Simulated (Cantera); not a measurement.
Input: 1 mol SiH2Cl2, a varied amount of O2, 0.62 mol H2, at 0.000130 bar.

Cantera equilibrium calculation (NASA polynomials, part measured and part estimated; ideal gas, pure solids and liquids). Candidate condensed phases: H2O, Si, SiO2; 30 gas species. The tables' values for SiCl3 are old estimates. The tables hold silica as quartz up to 1696 K and as liquid above; real silica turns to tridymite and cristobalite and melts near 1996 K. Rates play no part.

Task: What condenses at these points (T in °C, n(O2) in mol): (1777, 0.65); (1427, 0.85); (1627, 7.1); (1277, 5.5); (1377, 7.1)?

Result: 
| T (°C) | n(O2) in mol | condensed phases | Si condensed (%) |
|---|---|---|---|
| 1777 | 0.65 | gas only | 0.0 |
| 1427 | 0.85 | SiO2 | 68.8 |
| 1627 | 7.1 | SiO2 | 98.3 |
| 1277 | 5.5 | SiO2 | 100.0 |
| 1377 | 7.1 | SiO2 | 100.0 |
